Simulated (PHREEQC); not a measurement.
# Copper plating or etch bath: an equilibrium model

A solution holds 1.4 mmol/kgw Cu(BF4)2, at 25 °C. Closed to the air; pH follows from the charge balance.

Computed with PHREEQC (ion-association model, wateq4f.dat).

### Question
Give the saturation index SI = log(IAP/K) of Tenorite (CuO), Cu(OH)2 (Cu(OH)2), before anything precipitates. Which could form?

### Answer
Tenorite -4.53; Cu(OH)2 -5.55. All of them are undersaturated. (pH 3.04.)

Real BF4- forms and hydrolyses slowly; the run takes it at equilibrium.

A positive SI says that a solid can form, not how fast.
